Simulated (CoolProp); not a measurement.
The fluid at 587.72 K and 4.1 MPa flows at 0.1 m/s in a round tube of 25 mm bore and 15 µm roughness, fully developed (64/Re and Nu = 3.66 if laminar; Colebrook and Gnielinski if turbulent). The same conditions are run with several fluids, on thermodynamics alone (safety and materials aside).

Computed with CoolProp (reference Helmholtz-energy equation of state of each fluid (o-xylene: Zhou 2012; ethylbenzene: Zhou 2012; n-decane: Lemmon 2006; n-nonane: Lemmon 2006; n-dodecane: Lemmon 2004)).

```
fluid         Reynolds number  Darcy friction factor  pressure drop (Pa/m)  heat-transfer coefficient (W/(m² K))  mass flow (kg/h)
------------  ---------------  ---------------------  --------------------  ------------------------------------  ----------------
o-xylene                16200                 0.0284                  3.21                                   287              99.6
ethylbenzene            18600                 0.0276                  2.96                                   305              94.8
n-decane                13600                 0.0296                  2.74                                   260              82.0
n-nonane                17000                 0.0281                  2.39                                   278              75.1
n-dodecane              12100                 0.0304                  3.10                                   259              90.1
```

Transport values come from each fluid's own correlations; those of ethylbenzene are estimates that may be off by 10 % or more.
